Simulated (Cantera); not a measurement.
Dilute partial oxidation

An isothermal, constant-pressure homogeneous reactor starts with 0.859 % CH4, 0.415 % O2, 98.7 % N2, equivalence ratio 4.1, at 1175 K and 7500 Torr.

Detailed kinetics in Cantera: GRI-Mech 3.0 (53 species, 325 reactions).

```json
[
 {"t (s)": "0.000400", "x CH4": "0.00859", "x O2": "0.00415", "x H2O2": "7.12e-11", "x NO2": "<1e-12", "x CH2": "<1e-12", "x CH2O": "2.52e-10"},
 {"t (s)": "0.00155", "x CH4": "0.00859", "x O2": "0.00415", "x H2O2": "2.00e-10", "x NO2": "<1e-12", "x CH2": "<1e-12", "x CH2O": "5.53e-9"},
 {"t (s)": "0.00598", "x CH4": "0.00859", "x O2": "0.00415", "x H2O2": "2.26e-10", "x NO2": "<1e-12", "x CH2": "<1e-12", "x CH2O": "1.05e-7"},
 {"t (s)": "0.0231", "x CH4": "0.00859", "x O2": "0.00415", "x H2O2": "2.48e-10", "x NO2": "<1e-12", "x CH2": "<1e-12", "x CH2O": "7.19e-7"},
 {"t (s)": "0.0894", "x CH4": "0.00858", "x O2": "0.00414", "x H2O2": "3.89e-10", "x NO2": "<1e-12", "x CH2": "<1e-12", "x CH2O": "3.20e-6"},
 {"t (s)": "0.346", "x CH4": "0.00853", "x O2": "0.00412", "x H2O2": "1.03e-9", "x NO2": "<1e-12", "x CH2": "<1e-12", "x CH2O": "1.26e-5"},
 {"t (s)": "1.34", "x CH4": "0.00792", "x O2": "0.00372", "x H2O2": "5.20e-9", "x NO2": "<1e-12", "x CH2": "1.72e-12", "x CH2O": "3.75e-5"},
 {"t (s)": "5.17", "x CH4": "0.00450", "x O2": "5.36e-5", "x H2O2": "8.52e-11", "x NO2": "1.38e-12", "x CH2": "7.53e-12", "x CH2O": "1.12e-6"},
 {"t (s)": "20.0", "x CH4": "0.00446", "x O2": "1.14e-6", "x H2O2": "<1e-12", "x NO2": "<1e-12", "x CH2": "<1e-12", "x CH2O": "2.41e-8"}
]
```
x: mole fraction; the columns are a selection and need not sum to one.

Equilibrium at this temperature and pressure: CH4 0.000251, O2 <1e-12, H2O2 <1e-12, NO2 <1e-12, CH2 <1e-12, CH2O 6.65e-10 (gas phase only).
